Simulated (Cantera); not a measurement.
Source: NASA polynomial tables (part measured, part estimated), evaluated in Cantera. Values are per mole of reaction as written; species without (g) are pure solids or liquids, kept so even where they would boil at 1 bar.

N(g) + 3 K(g) + 6 HF(g) → NH₃(g) + 3 KHF₂, with ΔH° = -1944.2 kJ and ΔS° = -1171.8 J/K at 300 K.

Problem. How far is the shortcut ΔG° ≈ ΔH°(300 K) − T·ΔS°(300 K) from the full temperature-dependent value at 1800, 1850, 1900, 1950, 2000, 2050, 2100, 2150 K?

Solution. 
| T (K) | shortcut (kJ) | full (kJ) | difference (kJ) | difference in log10 K | condensed phases |
|---|---|---|---|---|---|
| 1800 | 165.1 | -111.1 | 276.2 | -8.01 | KHF₂(l) |
| 1850 | 223.7 | -65.7 | 289.4 | -8.17 | KHF₂(l) |
| 1900 | 282.3 | -20.4 | 302.7 | -8.32 | KHF₂(l) |
| 1950 | 340.9 | 24.7 | 316.1 | -8.47 | KHF₂(l) |
| 2000 | 399.4 | 69.7 | 329.7 | -8.61 | KHF₂(l) |
| 2050 | 458.0 | 114.6 | 343.4 | -8.75 | KHF₂(l) |
| 2100 | 516.6 | 159.4 | 357.2 | -8.89 | KHF₂(l) |
| 2150 | 575.2 | 204.0 | 371.2 | -9.02 | KHF₂(l) |
The shortcut ignores heat capacities and the phase changes listed.
